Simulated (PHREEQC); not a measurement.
PHREEQC input (ion-association model, wateq4f.dat):

```
SOLUTION 1
  temp 25
  units mol/kgw
  pH 7 charge
  F 0.097
  K 0.068
  Cl 0.2
END
```

Output (species under 1e-08 mol/kgw left out):

```
Initial solution 1.

-----------------------------Solution composition------------------------------

	Elements           Molality       Moles

	Cl                2.000e-01   2.000e-01
	F                 9.700e-02   9.700e-02
	K                 6.800e-02   6.800e-02

----------------------------Description of solution----------------------------

                                       pH  =   0.975      Charge balance
                                       pe  =   4.000
                        Activity of water  =   0.992
                 Ionic strength (mol/kgw)  =   2.008e-01
                       Mass of water (kg)  =   1.000e+00
                 Total alkalinity (eq/kg)  =  -2.290e-01
                       Temperature (°C)  =  25.00
                  Electrical balance (eq)  =   2.962e-12
 Percent error, 100*(Cat-|An|)/(Cat+|An|)  =   0.00
                               Iterations  =   9
                                  Total H  = 1.112414e+02
                                  Total O  = 5.550622e+01

----------------------------Distribution of species----------------------------

                                               Log       Log       Log    mole V
   Species          Molality    Activity  Molality  Activity     Gamma  cm³/mol

   H+              1.328e-01   1.059e-01    -0.877    -0.975    -0.098      0.00
   H2O             5.551e+01   9.918e-01     1.744    -0.004     0.000     18.07
Cl            2.000e-01
   Cl-             2.000e-01   1.423e-01    -0.699    -0.847    -0.148     (0)
F             9.700e-02
   HF              6.957e-02   7.286e-02    -1.158    -1.138     0.020     (0)
   H2F2            1.321e-02   1.383e-02    -1.879    -1.859     0.020     (0)
   F-              6.491e-04   4.587e-04    -3.188    -3.339    -0.151     (0)
   HF2-            1.815e-04   1.282e-04    -3.741    -3.892    -0.151     (0)
K             6.800e-02
   K+              6.800e-02   4.838e-02    -1.167    -1.315    -0.148     (0)

------------------------------Saturation indices-------------------------------

  Phase               SI** log IAP   log K(298 K,   1 atm)

  H2(g)            -9.95    -13.10   -3.15  H2
  H2O(g)           -1.51     -0.00    1.51  H2O
  O2(g)           -63.29    -66.19   -2.89  O2

**For a gas, SI = log10(fugacity). Fugacity = pressure * phi / 1 atm.
  For ideal gases, phi = 1.
```

No solid was allowed to form. Species that the database lacks are ignored. wateq4f.dat counts part of the HF as a dimer, H2F2, which phreeqc.dat doesn't know; its constant is uncertain. Rows of some solids may be left out of the saturation table. The pe isn't typed and stays at its default of 4, so the indices of metals, sulfur and redox gases mean little.
